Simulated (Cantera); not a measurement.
Source: NASA polynomial tables (part measured, part estimated), evaluated in Cantera. Values are per mole of reaction as written; species without (g) are pure solids or liquids, kept so even where they would boil at 1 bar.

Question: Between 523 and 823 K, where is each reaction favourable under standard conditions?
- 12 HCl(g) + C₆H₆(g) + 12 TiCl₂ ⇌ 12 TiCl₃ + 6 CH₃(g)
- 3 C₂H₄(g) + 2 Ti + 6 HCl(g) ⇌ 3 C₂H₆(g) + 2 TiCl₃(g)

Answer: 
- 12 HCl(g) + C₆H₆(g) + 12 TiCl₂ ⇌ 12 TiCl₃ + 6 CH₃(g): ΔG° is -200 kJ at 523 K and -5 kJ at 823 K; it stays negative (K > 1). ΔH° is -533 kJ and ΔS° -642 J/K at 823 K.
- 3 C₂H₄(g) + 2 Ti + 6 HCl(g) ⇌ 3 C₂H₆(g) + 2 TiCl₃(g): ΔG° is -659 kJ at 523 K and -497 kJ at 823 K; it stays negative (K > 1). ΔH° is -944 kJ and ΔS° -543 J/K at 823 K.
